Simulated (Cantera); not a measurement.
A freely propagating, adiabatic, planar premixed flame of C2H6 : O2 : N2 = 1 : 2.92 : 11 (molar parts), unburnt at 575 K and 6.50 bar; mixture-averaged transport, grid criteria slope 0.08 and curve 0.16, no radiation.

Model: GRI-Mech 3.0 (53 species, 325 reactions), integrated in Cantera. Burning velocities carry a grid error of a few per cent, more on coarse grids.

**Question.** Predict: laminar burning velocity; thermal thickness; peak x(CO); peak x(OH); peak x(C2H4); peak x(O).

**Answer.** 
```
Quantity                      Value
------------------------  ---------
laminar burning velocity  80.3 cm/s
thermal thickness         0.0633 mm
peak x(CO)                   0.0744
peak x(OH)                  0.00594
peak x(C2H4)                0.00843
peak x(O)                   0.00121
```
